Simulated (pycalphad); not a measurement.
An equivalent pycalphad script:

```python
from pycalphad import Database, equilibrium, calculate, variables as v
import numpy as np
db = Database('COST507.tdb')
comps = ['B', 'HF', 'VA']
phases = ['B2M', 'BCC_A2', 'BETA_RHOMBO_B', 'BM', 'HCP_A3', 'LIQUID']
from pycalphad.mapping import BinaryStrategy
m = BinaryStrategy(db, comps, phases, {v.X('HF'): (0, 1, 0.02), v.T: (500, 3900, 10), v.P: 101325, v.N: 1})
m.do_map()
```

All values are pycalphad results on the COST 507 light-alloy database (1999) (1 atm), not direct measurements. The data set is of 1999 and partly superseded. Diffusion is slow at the low end, where real alloys seldom reach equilibrium.

Three-phase equilibria found:

```csv
type,reaction on cooling,T (K),Hf in phase 1 (at.%),Hf in phase 2 (at.%),Hf in phase 3 (at.%)
peritectic,B2M + LIQUID → BM,2377.1,33.3,50.0,78.1
eutectic,LIQUID → BETA_RHOMBO_B + B2M,2337.9,none,0.99,33.3
eutectic,LIQUID → BM + BCC_A2,2153.6,50.0,85.0,99.04
```

Phases 1 to 3 are ordered by rising Hf content. The map covers 500 K to 3900 K; reactions that its mapper missed or could not classify are not listed.

Database names, with the compositions (at.%) that they take in these runs: B2M: B 67 Hf 33; BM: B 50 Hf 50. BCC_A2 is bcc; BETA_RHOMBO_B is β-boron. An entry "none" or "no" means that the model of the phase leaves that element out.
